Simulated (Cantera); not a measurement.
## Dilute partial oxidation

An isothermal, constant-pressure homogeneous reactor starts with C2H4 : O2 : N2 = 0.028 : 0.035 : 1 (molar parts), at 1423 K and 0.830 bar.

Computed with Cantera and GRI-Mech 3.0 (53 species, 325 reactions). GRI-Mech 3.0 was tuned for natural gas; its chemistry of ethylene as a main component is partial and can be far from experiment. The temperature is held fixed by assumption; the heat of reaction is taken as removed at once.

```tsv
t (s)	x C2H4	x O2	x HCO	x C2H	x C2H6
5.00e-5	0.0263	0.0329	1.45e-8	<1e-12	9.71e-12
0.000147	0.0139	0.0209	2.73e-5	4.43e-7	9.39e-5
0.000431	0.00392	0.00741	1.73e-6	9.67e-8	0.000151
0.00126	0.00133	0.00320	1.85e-7	3.45e-8	7.55e-5
0.00371	0.000475	0.00138	2.16e-8	1.28e-8	3.45e-5
0.0109	0.000204	0.000563	3.35e-9	4.94e-9	1.44e-5
0.0320	0.000108	0.000208	7.43e-10	1.97e-9	5.22e-6
0.0938	7.27e-5	6.55e-5	2.32e-10	8.14e-10	1.61e-6
0.275	6.24e-5	1.45e-5	1.02e-10	3.97e-10	5.26e-7
0.808	6.18e-5	9.50e-7	7.37e-11	2.92e-10	3.11e-7
2.37	6.45e-5	6.35e-10	7.11e-11	2.75e-10	2.77e-7
6.96	6.77e-5	<1e-12	7.03e-11	2.60e-10	2.49e-7
20.4	6.72e-5	<1e-12	7.20e-11	2.40e-10	2.22e-7
60.0	6.17e-5	<1e-12	7.81e-11	2.01e-10	1.77e-7
```
x: mole fraction; the columns are a selection and need not sum to one.

Equilibrium at this temperature and pressure: C2H4 <1e-12, O2 <1e-12, HCO 1.28e-10, C2H <1e-12, C2H6 <1e-12 (gas phase only).
